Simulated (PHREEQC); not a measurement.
A solution holds 0.2 mol HF, 0.21 mol (CH3)4NF and 0.33 mol Na2HPO4 per kg of water, at 25 °C. Closed to the air; pH follows from the charge balance.

Model: ion-association model, phreeqc.dat, run in PHREEQC.

Problem. The ionic strength comes out as 0.910 mol/kgw. What activity coefficients do NaHPO4-, H2PO4-, F-, HF2-, Na+ get?

Solution. NaHPO4- 0.66, H2PO4- 0.66, F- 0.59, HF2- 0.78, Na+ 0.73.

No solid was allowed to form. Ionic strength above about 0.7 mol/kgw puts this run outside the model's range. (CH3)4N+ isn't in the database: it is added as a free cation with an ion size of 4 Å.
